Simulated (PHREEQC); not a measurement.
Dissolve 0.0038 mol/kgw SrCl2, 0.0068 mol/kgw Na2SO4 and 0.0021 mol/kgw NaCl at 25 °C. Closed to the air; pH follows from the charge balance.

Computed with PHREEQC (ion-association model, wateq4f.dat).

| quantity | before | after |
|---|---|---|
| pH | 7.05 | 6.57 |
| ionic strength (mol/kgw) | 0.0298 | 0.0289 |
| SO4-2 (mol/kgw) | 0.00566 | 0.00541 |
| Sr+2 (mol/kgw) | 0.00289 | 0.00268 |
| SrSO4 (mol/kgw) | 0.000908 | 0.00112 |
| NaSO4- (mol/kgw) | 0.000231 | 0.000265 |
| SI of Celestite (SrSO4) | +1.30 | +1.41 |
| SI of Mirabilite (Na2SO4:10H2O) | -5.17 | -6.87 |

Question: What was changed between the two runs?
A) Na2SO4 replaced by CdSO4 at the same molality
B) Na2SO4 from 0.0068 to 0.0136 mol/kgw
C) temperature from 25 to 30 °C
D) diluted 5-fold with water
E) temperature from 25 to 65 °C

Answer: E, temperature from 25 to 65 °C

This is a speciation only: nothing precipitates in the calculation. Some of these states are supersaturated (in Celestite, for instance). Constants without temperature data keep their 25 °C values here.
